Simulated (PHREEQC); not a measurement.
Part of a PHREEQC output (ion-association model, wateq4f.dat) (species under 1e-09 mol/kgw left out):

```
Initial solution 1.

-----------------------------Solution composition------------------------------

	Elements           Molality       Moles

	Cl                3.313e-01   3.313e-01
	Fe(3)             1.100e-01   1.100e-01
	Mg                4.600e-05   4.600e-05

----------------------------Description of solution----------------------------

                                       pH  =   1.969      Charge balance
                                       pe  =   4.000
                        Activity of water  =   0.994
                 Ionic strength (mol/kgw)  =   4.367e-01
                       Mass of water (kg)  =   1.000e+00
                 Total alkalinity (eq/kg)  =  -2.212e-01
                       Temperature (°C)  =   5.50
                  Electrical balance (eq)  =  -3.079e-12
 Percent error, 100*(Cat-|An|)/(Cat+|An|)  =  -0.00
                               Iterations  =  30
                                  Total H  = 1.110390e+02
                                  Total O  = 5.551891e+01

----------------------------Distribution of species----------------------------

                                               Log       Log       Log    mole V
   Species          Molality    Activity  Molality  Activity     Gamma  cm³/mol

   H+              1.389e-02   1.075e-02    -1.857    -1.969    -0.111      0.00
   H2O             5.551e+01   9.937e-01     1.744    -0.003     0.000     18.02
Cl            3.313e-01
   Cl-             2.515e-01   1.662e-01    -0.599    -0.779    -0.180     (0)
   FeCl+2          4.134e-02   9.692e-03    -1.384    -2.014    -0.630     (0)
   FeCl2+          1.890e-02   1.394e-02    -1.724    -1.856    -0.132     (0)
   FeCl3           2.096e-04   2.318e-04    -3.679    -3.635     0.044     (0)
Fe(3)         1.100e-01
   FeCl+2          4.134e-02   9.692e-03    -1.384    -2.014    -0.630     (0)
   Fe+3            3.758e-02   3.741e-03    -1.425    -2.427    -1.002     (0)
   FeCl2+          1.890e-02   1.394e-02    -1.724    -1.856    -0.132     (0)
   Fe2(OH)2+4      3.526e-03   2.724e-05    -2.453    -4.565    -2.112     (0)
   FeOH+2          2.788e-03   6.537e-04    -2.555    -3.185    -0.630     (0)
   Fe3(OH)4+5      7.062e-04   3.540e-07    -3.151    -6.451    -3.300     (0)
   FeCl3           2.096e-04   2.318e-04    -3.679    -3.635     0.044     (0)
   Fe(OH)2+        1.285e-05   9.070e-06    -4.891    -5.042    -0.151     (0)
Mg            4.600e-05
   Mg+2            4.600e-05   1.416e-05    -4.337    -4.849    -0.512     (0)

------------------------------Saturation indices-------------------------------

  Phase               SI** log IAP   log K(278 K,   1 atm)

  Brucite         -19.15     -0.92   18.23  Mg(OH)2
  Fe(OH)2.7Cl.3     5.69      2.65   -3.04  Fe(OH)2.7Cl0.3
  Fe(OH)3(a)       -1.42      3.47    4.89  Fe(OH)3
  Goethite          3.73      3.47   -0.26  FeOOH
  H2(g)           -11.94    -15.00   -3.06  H2
  H2O(g)           -2.05     -0.00    2.05  H2O
  Hematite          9.38      6.95   -2.43  Fe2O3
  Maghemite         0.56      6.95    6.39  Fe2O3
  O2(g)           -66.40    -69.12   -2.72  O2

**For a gas, SI = log10(fugacity). Fugacity = pressure * phi / 1 atm.
  For ideal gases, phi = 1.
```

Problem. What share of the Cl does its main species hold, and what mean charge does dissolved Cl carry?

Solution. Cl- holds 76 % of the Cl; over all its species the charge per Cl is -0.45.

Precipitation was switched off in this run. The solution is supersaturated, for example in Hematite (slow to form), Goethite (slow to form), so a real one may precipitate; this is no full list. Species that the database lacks are ignored. Away from 25 °C the constants follow the database's enthalpies or fits; those with neither stay at their 25 °C values. Rows of some solids may be left out of the saturation table. The pe isn't typed and stays at its default of 4, so the indices of metals, sulfur and redox gases mean little. Solids whose constants lack an enthalpy keep their 25 °C log K in the table.
